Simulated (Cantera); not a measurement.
Cantera with NASA thermochemical tables; ideal gases at 1 bar, condensed phases pure. Values are per mole of reaction as written; species without (g) are pure solids or liquids, kept so even where they would boil at 1 bar.

### Question
Between 1025 and 2075 K, where is each reaction favourable under standard conditions?
- 2 LiOH = 2 Li + H2O2(g)

### Answer
- 2 LiOH = 2 Li + H2O2(g): ΔG° is 641 kJ at 1025 K and 525 kJ at 2075 K; it stays positive (K < 1). ΔH° is 726 kJ and ΔS° 97 J/K at 2075 K.
